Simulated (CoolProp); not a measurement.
A single-stage vapour-compression cycle with R1234ze(E): evaporating at 237.15 K (dew point), condensing at 279.15 K (bubble point), superheat 0 K, subcooling 0 K, compressor efficiency 0.6, no pressure losses. Each further row changes one setting.

Values from CoolProp's reference Helmholtz-energy equation of state, Thol 2016.

| case | cooling COP | pressure ratio | discharge temperature (K) | refrigerating effect (kJ/kg) | volumetric capacity (kJ/m³) |
|---|---|---|---|---|---|
| as stated | 2.83 | 5.93 | 305.3 | 151 | 405 |
| evaporating temperature 242.15 K | 3.35 | 4.62 | 301.3 | 154 | 524 |
| condensing temperature 274.15 K | 3.30 | 4.96 | 298.3 | 157 | 423 |
| subcooling 5 K | 2.95 | 5.93 | 305.3 | 157 | 422 |
| superheat 10 K | 2.84 | 5.93 | 316.5 | 159 | 407 |
| compressor efficiency 0.5 | 2.35 | 5.93 | 316.8 | 151 | 405 |
